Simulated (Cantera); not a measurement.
Source: NASA polynomial tables (part measured, part estimated), evaluated in Cantera. Values are per mole of reaction as written; species without (g) are pure solids or liquids, kept so even where they would boil at 1 bar.

2 NH₄Cl + Sr = N₂(g) + 8 H(g) + SrCl₂, with ΔH° = 1544.4 kJ and ΔS° = 979.6 J/K at 300 K.

### Question
How far is the shortcut ΔG° ≈ ΔH°(300 K) − T·ΔS°(300 K) from the full temperature-dependent value at 523, 548, 573, 598, 623, 648, 673, 698 K?

### Answer
| T (K) | shortcut (kJ) | full (kJ) | difference (kJ) | difference in log10 K |
|---|---|---|---|---|
| 523 | 1032.0 | 1029.5 | 2.5 | -0.25 |
| 548 | 1007.5 | 1004.6 | 2.9 | -0.27 |
| 573 | 983.0 | 979.7 | 3.3 | -0.30 |
| 598 | 958.5 | 954.8 | 3.8 | -0.33 |
| 623 | 934.0 | 929.7 | 4.3 | -0.36 |
| 648 | 909.5 | 904.7 | 4.9 | -0.39 |
| 673 | 885.1 | 879.6 | 5.5 | -0.42 |
| 698 | 860.6 | 854.5 | 6.1 | -0.46 |
The shortcut ignores the heat-capacity change of the reaction.
